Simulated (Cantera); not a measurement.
Charge: 1 mol CCl4, 0.65 mol F2, 0.26 mol H2, equilibrated at 2873.15 K and 1.00 bar.

Cantera equilibrium calculation (NASA polynomials, part measured and part estimated; ideal gas, pure solids and liquids). Candidate condensed phases: C, C6H6, C7H8, C8H18; 118 gas species. The tables' values for CCl are old estimates; treat these amounts as uncertain. Kinetics and transport are ignored.

Base state: Cl 0.770, HF 0.0956, F 0.0622, CF2 0.0449, Cl2 0.0102, HCl 0.00838, CF 0.00546, ClF 0.00130 (mole fractions); condensed: C(graphite).

Q: What changes in the equilibrium state with this change: temperature from 2873.15 K to 1573.15 K?

A: 
```csv
species,before,after
Cl2,0.0102,0.631
HCl,0.00838,0.105
HF,0.0956,0.0855
Cl,0.770,0.0743
F,0.0622,3.45e-6
CF2,0.0449,3.49e-5
CClF3,5.60e-5,0.0171
CF4,0.000778,0.0834
CF,0.00546,1.06e-9
C3,7.58e-5,<1e-9
CCl4,<1e-9,5.91e-5
"C(graphite), mol",0.735,0.717
```
Gases not in the tables: C2F6 and larger saturated fluorocarbons.

Q: What changes in the equilibrium state with this change: CCl4 replaced by C2F6?

A: 
```json
[
 {"species": "F", "before": "0.0622", "after": "0.352"},
 {"species": "CF2", "before": "0.0449", "after": "0.307"},
 {"species": "CF4", "before": "0.000778", "after": "0.170"},
 {"species": "Cl", "before": "0.770", "after": "0"},
 {"species": "Cl2", "before": "0.0102", "after": "0"},
 {"species": "CF3", "before": "0.000798", "after": "0.0308"},
 {"species": "HF", "before": "0.0956", "after": "0.134"},
 {"species": "HCl", "before": "0.00838", "after": "0"},
 {"species": "ClF", "before": "0.00130", "after": "0"},
 {"species": "C2Cl2", "before": "0.000311", "after": "0"},
 {"species": "CClF3", "before": "5.60e-5", "after": "0"},
 {"species": "C(graphite), mol", "before": "0.735", "after": "0"}
]
```
The feed counts by its element totals alone. The tables' values for C2F4 are old estimates; treat these amounts as uncertain. Gases not in the tables: C2F6 and larger saturated fluorocarbons.
